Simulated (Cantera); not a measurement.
Source: NASA polynomial tables (part measured, part estimated), evaluated in Cantera. Values are per mole of reaction as written; species without (g) are pure solids or liquids, kept so even where they would boil at 1 bar.

2 N2(g) + 6 SiC ⇌ 3 SiC2(g) + Si3N4

| T (K) | ΔH° (kJ) | ΔS° (J/K) | ΔG° (kJ) | log10 K |
|---|---|---|---|---|
| 650 | 1536.0 | 333.8 | 1319.0 | -105.99 |
| 800 | 1532.4 | 329.0 | 1269.3 | -82.87 |
| 950 | 1528.8 | 324.8 | 1220.2 | -67.09 |
| 1100 | (withheld) | (withheld) | (withheld) | (withheld) |
| 1250 | 1521.8 | 318.3 | 1123.8 | -46.96 |
| 1400 | (withheld) | (withheld) | (withheld) | (withheld) |

Fill in the missing entries.


- 1100, ΔH° (kJ): 1525.2
- 1100, ΔS° (J/K): 321.3
- 1100, ΔG° (kJ): 1171.8
- 1100, log10 K: -55.64
- 1400, ΔH° (kJ): 1518.4
- 1400, ΔS° (J/K): 315.8
- 1400, ΔG° (kJ): 1076.3
- 1400, log10 K: -40.16
